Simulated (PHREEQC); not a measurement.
Make-up at 35 °C: 3.9 mmol/kgw FeCl3, 1.4 mmol/kgw H3AsO4, 6.1 mmol/kgw HCl and 0.042 mmol/kgw Na2SO4. Closed to the air; pH follows from the charge balance.

Computed with PHREEQC (ion-association model, wateq4f.dat).

Q: Give the saturation index SI = log(IAP/K) of Goethite (FeOOH), Hematite (Fe2O3), Jarosite-Na (NaFe3(SO4)2(OH)6), before anything precipitates. Which could form?

A: Goethite +4.43; Hematite +10.91; Jarosite-Na -5.97. Supersaturated: Goethite, Hematite. (pH 2.13.)

The database's scorodite may be far more soluble than the real mineral, and it has no iron arsenate complexes; the constant wasn't checked at its source.

A positive SI says that a solid can form, not how fast.
